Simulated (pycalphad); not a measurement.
Source of the numbers: pycalphad with the COST 507 light-alloy database (1999); pressure 1 atm. The data set is of 1999 and partly superseded. Amounts are mole fractions of atoms.

Q: Give the equilibrium state of Zr-29.31Si (at.%) at 1900 K.

A: SIZR2, fraction 0.517, with 33.3 Si at.%; SIZR3, fraction 0.483, with 25.0 Si at.%.

Q: Give the equilibrium state of Zr-29.31Si (at.%) at 2400 K.

A: 
```
T = 2400.00 K, P = 101325 Pa, N = 1 mol of atoms
G = -218011 J/mol, H = 46456 J/mol, S = 110.19 J/(mol K)  (SER reference)
chemical potentials (J/mol): Zr -209519, Si -238493
phase             fraction      x(Zr)      x(Si)
LIQUID              0.8451     0.7219     0.2781
SI3ZR5              0.1549     0.6250     0.3750
```

Database names, with the compositions (at.%) that they take in these runs: SI3ZR5: Zr 62 Si 38; SIZR2: Zr 67 Si 33; SIZR3: Zr 75 Si 25.
